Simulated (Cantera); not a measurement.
Adiabatic ignition

An adiabatic, constant-volume homogeneous reactor starts with 5.00 % C2H4, 20.0 % O2, 75.0 % N2, at 1623 K and 7500 Torr.

Cantera simulation using GRI-Mech 3.0 (53 species, 325 reactions); the numbers are that mechanism's predictions, not measurements. GRI-Mech 3.0 was tuned for natural gas; its chemistry of ethylene as a main component is partial and can be far from experiment. Above 3000 K some thermodynamic fits are extrapolated.

```
t (s)     T (K)  P (bar)  x C2H4    x O2   x CH3   x CH2O      x H  x CH2CO
--------  -----  -------  ------  ------  ------  -------  -------  -------
8.00e-6    3133     19.9  <1e-12  0.0567  <1e-12  1.38e-9  0.00387   <1e-12
1.82e-5    3127     19.9  <1e-12  0.0539  <1e-12  1.37e-9  0.00375   <1e-12
4.14e-5    3114     19.8  <1e-12  0.0502  <1e-12  1.36e-9  0.00363   <1e-12
9.43e-5    3105     19.7  <1e-12  0.0477  <1e-12  1.36e-9  0.00355   <1e-12
0.000215   3103     19.7  <1e-12  0.0471  <1e-12  1.36e-9  0.00353   <1e-12
0.000488   3103     19.7  <1e-12  0.0471  <1e-12  1.36e-9  0.00353   <1e-12
0.00111    3103     19.7  <1e-12  0.0471  <1e-12  1.36e-9  0.00353   <1e-12
0.00253    3103     19.7  <1e-12  0.0471  <1e-12  1.36e-9  0.00353   <1e-12
0.00576    3103     19.7  <1e-12  0.0471  <1e-12  1.36e-9  0.00353   <1e-12
0.0131     3103     19.7  <1e-12  0.0471  <1e-12  1.36e-9  0.00353   <1e-12
0.0298     3103     19.7  <1e-12  0.0471  <1e-12  1.36e-9  0.00353   <1e-12
0.0679     3103     19.7  <1e-12  0.0471  <1e-12  1.36e-9  0.00353   <1e-12
0.154      3103     19.7  <1e-12  0.0471  <1e-12  1.36e-9  0.00353   <1e-12
0.352      3103     19.7  <1e-12  0.0471  <1e-12  1.36e-9  0.00353   <1e-12
0.800      3103     19.7  <1e-12  0.0471  <1e-12  1.36e-9  0.00353   <1e-12
```
x: mole fraction; the columns are a selection and need not sum to one.

```json
{
 "time_of_steepest_temperature_rise": "3.02 µs",
 "temperature at 0.800 s": "3103 K",
 "equilibrium_temperature": "3103 K",
 "x(C2H4) at 0.800 s": "<1e-12 (gas-phase equilibrium <1e-12)",
 "x(O2) at 0.800 s": "0.0471 (gas-phase equilibrium 0.0471)",
 "x(CH3) at 0.800 s": "<1e-12 (gas-phase equilibrium <1e-12)"
}
```
